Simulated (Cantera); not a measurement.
Cantera with NASA thermochemical tables; ideal gases at 1 bar, condensed phases pure. Values are per mole of reaction as written; species without (g) are pure solids or liquids, kept so even where they would boil at 1 bar. VO: taken at fixed stoichiometry.

Question: Between 1275 and 2275 K, where is each reaction favourable under standard conditions?
- V2O4 + O(g) = V2O5
- 2 OH(g) + 2 VO = V2O4 + H2(g)
- V2O3 = O3(g) + 2 V

Answer: 
- V2O4 + O(g) = V2O5: ΔG° is -197 kJ at 1275 K and -73 kJ at 2275 K; it stays negative (K > 1). ΔH° is -449 kJ and ΔS° -165 J/K at 2275 K.
- 2 OH(g) + 2 VO = V2O4 + H2(g): ΔG° is -404 kJ at 1275 K and -249 kJ at 2275 K; it stays negative (K > 1). ΔH° is -604 kJ and ΔS° -156 J/K at 2275 K.
- V2O3 = O3(g) + 2 V: ΔG° is 1126 kJ at 1275 K and 964 kJ at 2275 K; it stays positive (K < 1). ΔH° is 1364 kJ and ΔS° 176 J/K at 2275 K.
